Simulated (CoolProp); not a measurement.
The fluid at 465.18 K and 3.08 MPa (stagnation) flows isentropically through a choked orifice. The same conditions are run with several fluids, on thermodynamics alone (safety and materials aside).

Values from CoolProp's reference Helmholtz-energy equation of state of each fluid (CHF3 (R23): Penoncello 2003; propylene: Lemmon 2013; propane: Lemmon 2009; R507A: Lemmon 2003; nitrogen: Span 2000). Blends and air are pseudo-pure fits.

| fluid | throat to inlet pressure ratio | mass flux (kg/(m² s)) | throat temperature (K) |
|---|---|---|---|
| CHF3 (R23) | ? | 8530 | ? |
| propylene | 0.593 | 6650 | ? |
| propane | ? | ? | ? |
| R507A | 0.597 | ? | 443.8 |
| nitrogen | 0.525 | ? | 387.1 |

Problem. Complete the blanks.

Solution. 
- CHF3 (R23), throat to inlet pressure ratio: 0.576
- CHF3 (R23), throat temperature (K): 431.0
- propylene, throat temperature (K): 439.1
- propane, throat to inlet pressure ratio: 0.599
- propane, mass flux (kg/(m² s)): 6780
- propane, throat temperature (K): 442.7
- R507A, mass flux (kg/(m² s)): 10100
- nitrogen, mass flux (kg/(m² s)): 5670
